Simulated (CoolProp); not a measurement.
The fluid at 298.15 K and 3.59 MPa is throttled through a valve to 0.933 MPa with no heat exchange. The same conditions are run with several fluids, on thermodynamics alone (safety and materials aside).

Values from CoolProp's reference Helmholtz-energy equation of state of each fluid (R1123: Akasaka 2020; carbonyl sulfide: Lemmon 2006; propylene: Lemmon 2013; m-xylene: Zhou 2012; c-C4F8 (RC318): Platzer 1990). The equations of Platzer and Polt are older, rougher fits.

| fluid | temperature change (K) | final phase | final density (kg/m³) |
|---|---|---|---|
| R1123 | -30.1 | two-phase, vapour fraction 0.257 | 146 |
| carbonyl sulfide | [?] | two-phase, vapour fraction 0.065 | 303 |
| propylene | -8.3 | two-phase, vapour fraction 0.062 | 201 |
| m-xylene | [?] | liquid | 859 |
| c-C4F8 (RC318) | [?] | liquid | [?] |

### Question
What belongs in the gaps?

### Answer

- carbonyl sulfide, temperature change (K): -12.3
- m-xylene, temperature change (K): +1.3
- c-C4F8 (RC318), temperature change (K): +0.4
- c-C4F8 (RC318), final density (kg/m³): 1500
